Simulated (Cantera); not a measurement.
Input (Python, Cantera) and output of one run.

```python
import numpy as np
import cantera as ct

gas_names = """
    C CF CF2 CF3 CF4 CH CHF3 CH2 CH2F2 CH3 CH3F CH4 C2 C2F2 C2F4 C2H C2HF C2H2,acetylene C2H2,vinylidene
    C2H3,vinyl C2H4 C2H5 C2H6 C3 C3H3,propargyl C3H4,allene C3H4,propyne C3H4,cyclo- C3H5,allyl
    C3H6,propylene C3H6,cyclo- C3H7,n-propyl C3H7,i-propyl C3H8 C4 C4H2 C4H4,1,3-cyclo- C4H6,butadiene
    C4H6,2-butyne C4H6,cyclo- C4H8,1-butene C4H8,cis2-buten C4H8,tr2-butene C4H8,isobutene C4H8,cyclo-
    C4H9,n-butyl C4H9,i-butyl C4H9,s-butyl C4H9,t-butyl C4H10,isobutane C4H10,n-butane C5 C5H6,1,3cyclo-
    C5H8,cyclo- C5H10,1-pentene C5H10,cyclo- C5H11,pentyl C5H11,t-pentyl C5H12,n-pentane C5H12,i-pentane
    CH3C(CH3)2CH3 C6H2 C6H5,phenyl C6H6 C6H10,cyclo- C6H12,1-hexene C6H12,cyclo- C6H13,n-hexyl
    C7H7,benzyl C7H8 C7H14,1-heptene C7H15,n-heptyl C7H16,n-heptane C8H8,styrene C8H10,ethylbenz
    C8H16,1-octene C8H17,n-octyl C8H18,isooctane C8H18,n-octane C9H19,n-nonyl C10H8,naphthale
    C10H21,n-decyl C12H9,o-bipheny C12H10,bipheny F F2 H HF H2 H2F2 H3F3 H4F4 H5F5 H6F6 H7F7 Si SiC SiC2
    SiC4H12 SiF SiF2 SiF3 SiF4 SiH SiHF3 SiH2 SiH2F2 SiH3 SiH3F SiH4 Si2 Si2C Si3
""".split()
cond_names = """
    C(gr) C6H6(L) C7H8(L) C8H18(L),n-octa Si(cr) Si(L) SiC(b)
""".split()


def load(file, names, dense=False):
    # The tables refer to 1 bar. Condensed volumes are neglected.
    table = {s.name: s for s in ct.Species.list_from_file(file)}
    out = []
    for n in names:
        d = dict(table[n].input_data)
        d["thermo"] = dict(d["thermo"], **{"reference-pressure": 1e5})
        if dense:
            d["equation-of-state"] = {"model": "constant-volume", "density": "1e6 g/cm^3"}
        out.append(ct.Species.from_dict(d))
    return out


gas = ct.Solution(thermo="ideal-gas", species=load("nasa_gas.yaml", gas_names))
cond = {s.name: ct.Solution(thermo="fixed-stoichiometry", species=[s], name=s.name)
        for s in load("nasa_condensed.yaml", cond_names, dense=True)}
atoms = {
    'C2F6': {'C': 2, 'F': 6},
    'Si': {'Si': 1},
    'H2': {'H': 2},
}
top_T = {'C(gr)': 4500, 'SiC(b)': 3050}  # K; cautious upper limits of use, not melting points


def equilibrate(T, P, feed):
    n = {}
    for name, mol in feed.items():
        for a, k in atoms[name].items():
            n[a] = n.get(a, 0.0) + k * mol
    gas.TPX = T, P, n
    mass = sum(n.values()) * gas.mean_molecular_weight
    gas.equilibrate("TP")
    valid = [c for c in cond.values() if c.min_temp <= T <= top_T.get(c.name, c.max_temp)]
    mix = ct.Mixture([(gas, mass / gas.mean_molecular_weight)] + [(c, 0.0) for c in valid])
    mix.T, mix.P = T, P
    mix.equilibrate("TP", solver="vcs", rtol=1e-11, max_steps=5000)
    return mix


results = []
feed = {'C2F6': 1, 'Si': 0.95, 'H2': 0.52}  # mol
T = 1273.15  # K
P = 10000  # Pa
mix = equilibrate(T, P, feed)
results.append((T, P, feed, dict(zip(mix.species_names, mix.species_moles))))
print(gas.report(threshold=0.0001))
for i in range(1, mix.n_phases):
    print(f"{mix.phase(i).name:16s} {mix.phase_moles(i):12.5e} mol")
```

It prints:

```
       temperature   1273.2 K
          pressure   10000 Pa
           density   0.060163 kg/m^3
  mean mol. weight   63.685 kg/kmol
   phase of matter   gas

                          1 kg             1 kmol
                     ---------------   ---------------
          enthalpy       -1.3385e+07       -8.5245e+08  J
   internal energy       -1.3551e+07       -8.6303e+08  J
           entropy            5480.5        3.4903e+05  J/K
    Gibbs function       -2.0363e+07       -1.2968e+09  J
 heat capacity c_p            1109.4             70653  J/K
 heat capacity c_v            978.85             62339  J/K

                      mass frac. Y      mole frac. X     chem. pot. / RT
                     ---------------   ---------------   ---------------
               CF4           0.17576           0.12719           -130.56
                HF           0.14329           0.45614           -52.154
              SiF4           0.68094           0.41667           -197.07
     [ +110 minor]        2.8102e-06        3.0383e-06

C(gr)             1.71000e+00 mol
Si(cr)            0.00000e+00 mol
SiC(b)            0.00000e+00 mol
```

Cantera equilibrium calculation (NASA polynomials, part measured and part estimated; ideal gas, pure solids and liquids). The feed counts by its element totals alone. Gases not in the tables: C2F6 and larger saturated fluorocarbons.
